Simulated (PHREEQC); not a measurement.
Part of a PHREEQC output (ion-association model, phreeqc.dat) (species under 1e-09 mol/kgw left out):

```
Initial solution 1.

-----------------------------Solution composition------------------------------

	Elements           Molality       Moles

	C(4)              1.000e-03   1.000e-03
	K                 9.800e-04   9.800e-04
	N(-3)             1.500e-01   1.500e-01
	Na                2.000e-03   2.000e-03
	Si                4.900e-04   4.900e-04

----------------------------Description of solution----------------------------

                                       pH  =  11.278      Charge balance
                                       pe  =   4.000
    Specific Conductance (µS/cm,  25°C)  = 774
                        Density (g/cm³)  =   0.99618
                               Volume (L)  =   1.00663
                        Activity of water  =   0.997
                 Ionic strength (mol/kgw)  =   5.351e-03
                       Mass of water (kg)  =   1.000e+00
                 Total alkalinity (eq/kg)  =   1.530e-01
                       Total CO2 (mol/kg)  =   1.000e-03
                       Temperature (°C)  =  25.00
                  Electrical balance (eq)  =   2.950e-13
 Percent error, 100*(Cat-|An|)/(Cat+|An|)  =   0.00
                               Iterations  =   9
                                  Total H  = 1.114676e+02
                                  Total O  = 5.551325e+01

----------------------------Distribution of species----------------------------

                                               Log       Log       Log    mole V
   Species          Molality    Activity  Molality  Activity     Gamma  cm³/mol

   OH-             2.071e-03   1.913e-03    -2.684    -2.718    -0.034     -4.06
   H2O             5.551e+01   9.973e-01     1.744    -0.001     0.000     18.07
C(4)          1.000e-03
   CO3-2           8.954e-04   6.606e-04    -3.048    -3.180    -0.132     -5.11
   HCO3-           8.019e-05   7.432e-05    -4.096    -4.129    -0.033     24.73
   NaCO3-          2.432e-05   2.249e-05    -4.614    -4.648    -0.034     -0.97
   NaHCO3          7.633e-08   7.643e-08    -7.117    -7.117     0.001      1.80
K             9.800e-04
   K+              9.800e-04   9.055e-04    -3.009    -3.043    -0.034      9.05
N(-3)         1.500e-01
   NH3             1.485e-01   1.487e-01    -0.828    -0.828     0.001     24.42
   NH4+            1.493e-03   1.377e-03    -2.826    -2.861    -0.035     18.00
Na            2.000e-03
   Na+             1.976e-03   1.829e-03    -2.704    -2.738    -0.034     -1.42
   NaCO3-          2.432e-05   2.249e-05    -4.614    -4.648    -0.034     -0.97
   NaHCO3          7.633e-08   7.643e-08    -7.117    -7.117     0.001      1.80
Si            4.900e-04
   H3SiO4-         4.670e-04   4.318e-04    -3.331    -3.365    -0.034     28.01
   H4SiO4          1.543e-05   1.545e-05    -4.812    -4.811     0.001     52.08
   H2SiO4-2        7.546e-06   5.567e-06    -5.122    -5.254    -0.132     (0)

------------------------------Saturation indices-------------------------------

  Phase               SI** log IAP   log K(298 K,   1 atm)

  Chalcedony       -1.26     -4.81   -3.55  SiO2
  CO2(g)           -7.59     -9.05   -1.47  CO2
  H2(g)           -30.60    -33.71   -3.10  H2
  H2O(g)           -1.50     -0.00    1.50  H2O
  NH3(g)           -2.62     -0.83    1.80  NH3
  O2(g)           -22.08    -24.97   -2.89  O2
  Quartz           -0.83     -4.81   -3.98  SiO2
  SiO2(a)          -2.10     -4.81   -2.71  SiO2

**For a gas, SI = log10(fugacity). Fugacity = pressure * phi / 1 atm.
  For ideal gases, phi = 1.
```

### Question
What share of the Na does its main species hold, and what mean charge does dissolved Na carry?

### Answer
Na+ holds 99 % of the Na; over all its species the charge per Na is 0.98.

No solid was allowed to form. Rows of some solids may be left out of the saturation table. The pe isn't typed and stays at its default of 4, so the indices of metals, sulfur and redox gases mean little. The printed conductance leaves out ions that have no diffusion coefficient in the database.
